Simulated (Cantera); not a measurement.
# FeS + H₂ (hydrogen reduction and annealing atmospheres)

Feed: 1 mol FeS, a varied amount of H₂, equilibrated at 10.0 Torr.

Cantera equilibrium calculation (NASA polynomials, part measured and part estimated; ideal gas, pure solids and liquids). Candidate condensed phases: Fe, FeS, FeS₂, S; 8 gas species. Metal and sulfide melt together well below either melting point, which pure phases cannot show. Mutual solubility and eutectic melting of coexisting phases are not modelled. FeS: taken at fixed stoichiometry. Equilibrium is a limit: real reactors are often held back by kinetics, nucleation or transport.

Stable condensed phases:

```
T in °C \ n(H₂) in mol
          24  63 100 140 180 220 260 300 340 380 420 450 490
   1800    A   A   A   A   A   A   A   A   A   A   A   A   A
   1700    B   A   A   A   A   A   A   A   A   A   A   A   A
   1600    B   B   B   B   A   A   A   A   A   A   A   A   A
   1500    B   B   B   B   B   B   B   B   B   B   B   B   B
   1400    C   B   B   B   B   B   B   B   B   B   B   B   B
   1300    C   B   B   B   B   B   B   B   B   B   B   B   B
   1200    C   B   B   B   B   B   B   B   B   B   B   B   B
   1100    C   C   B   B   B   B   B   B   B   B   B   B   B
   1000    C   C   C   C   B   B   B   B   B   B   B   B   B
    900    C   C   C   C   C   C   C   B   B   B   B   B   B
    800    C   C   C   C   C   C   C   C   C   C   C   C   C
```

A: gas only; B: Fe; C: Fe + FeS.
